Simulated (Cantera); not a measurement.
A Cantera script and what it prints.

```python
import numpy as np
import cantera as ct

gas_names = """
    H N2O NH3
""".split()
cond_names = """
    Nb(cr) Nb(L) NbO(s) NbO(L)
""".split()


# ... load() reads the species with a 1 bar reference pressure and builds the phases ...
species = {s.name: s for s in load("nasa_gas.yaml", gas_names) + load("nasa_condensed.yaml", cond_names)}
# Each term lists the table entries of one substance; the one whose range holds T is used.
reactions = {
    '6 H(g) + Nb + N2O(g) = NbO + 2 NH3(g)':
        [(-6, ['H']), (-1, ['Nb(cr)', 'Nb(L)']), (-1, ['N2O']), (1, ['NbO(s)', 'NbO(L)']), (2, ['NH3'])],
}


def pick(names, T):
    return next(species[n] for n in names if species[n].thermo.min_temp <= T <= species[n].thermo.max_temp)


results = []
for label, terms in reactions.items():
    print(label)
    print("     T/K   dH/kJ  dS/(J/K)   dG/kJ   log10 K")
    for T in [300, 2073, 2123, 2173, 2223, 2273]:
        used = [(nu, pick(names, T)) for nu, names in terms]
        dH = sum(nu * s.thermo.h(T) for nu, s in used) / 1e6
        dS = sum(nu * s.thermo.s(T) for nu, s in used) / 1e3
        dG = dH - T * dS / 1e3
        logK = -dG * 1e6 / (ct.gas_constant * T * np.log(10))
        results.append((label, T, dH, dS, dG, logK, [s.name for _, s in used]))
        print(f"{T:8g} {dH:8.1f} {dS:8.1f} {dG:8.1f} {logK:8.2f}")
```

Output:

```
6 H(g) + Nb + N2O(g) = NbO + 2 NH3(g)
     T/K   dH/kJ  dS/(J/K)   dG/kJ   log10 K
     300  -1901.3   -513.7  -1747.2   304.20
    2073  -1971.2   -609.9   -706.9    17.81
    2123  -1971.9   -610.2   -676.4    16.64
    2173  -1972.5   -610.5   -645.9    15.52
    2223  -1887.7   -572.1   -615.8    14.47
    2273  -1888.2   -572.4   -587.2    13.49
```

Source: NASA polynomial tables (part measured, part estimated), evaluated in Cantera. NbO: taken at fixed stoichiometry. Condensed species are held in their standard states even where they would react or evaporate.
